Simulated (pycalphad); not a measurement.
Effect of Si content in V-Si

Computed with pycalphad from the COST 507 light-alloy database (1999), at 1 atm. The data set is of 1999 and partly superseded. Phase fractions are per mole of atoms. Diffusion is slow at the low end, where real alloys seldom reach equilibrium.

```
alloy              liquidus (°C)  first solid  solidus (°C)     phases at 777 °C
-----------------  -------------  -----------  ------------  -------------------
V-0.9444Si (wt.%)           1899          bcc          1894  bcc 0.95, SIV3 0.05
V-1.909Si (wt.%)            1887          bcc          1878  bcc 0.87, SIV3 0.13
V-3.879Si (wt.%)            1859          bcc          1843  bcc 0.71, SIV3 0.29
V-8.01Si (wt.%)             1837         SIV3          1808  SIV3 0.61, bcc 0.39
```

Database names, with the compositions (at.%) that they take in these runs: SIV3: V 75-80 Si 20-25.
